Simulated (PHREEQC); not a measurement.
4.1 g of hydrous ferric oxide (600 m²/g; 0.2 weak and 0.005 strong sites per Fe, Dzombak-Morel constants, diffuse double layer) in 1 kg of water with 0.3 mol/kgw of an inert sodium salt and 0.00098 mol/kgw CdCl2 and 0.0005 mol/kgw PbCl2, at 25 °C; the pH is set by adding NaOH or the inert anion's acid. Oxygen alone is held at its pressure in air (log pO2 = -0.68). No CO2 enters from the air. Nothing may precipitate in this run.

Computed with PHREEQC (ion-association model, wateq4f.dat).

```csv
pH,Cd sorbed (%),Pb sorbed (%),surface charge σ (C/m²)
3,0.0,10.3,0.368
3.5,0.0,31.6,0.363
4,0.0,44.8,0.350
4.5,0.0,55.7,0.320
5,0.1,81.2,0.273
5.5,0.9,96.5,0.216
6,6.4,99.5,0.161
6.5,31.0,99.9,0.115
7,72.5,100.0,0.081
7.5,94.0,100.0,0.052
8,99.0,100.0,0.024
8.5,99.9,100.0,-0.003
9,100.0,100.0,-0.030
```

Species that the database lacks are ignored. The oxide is taken as insoluble; below pH 4 it would dissolve.
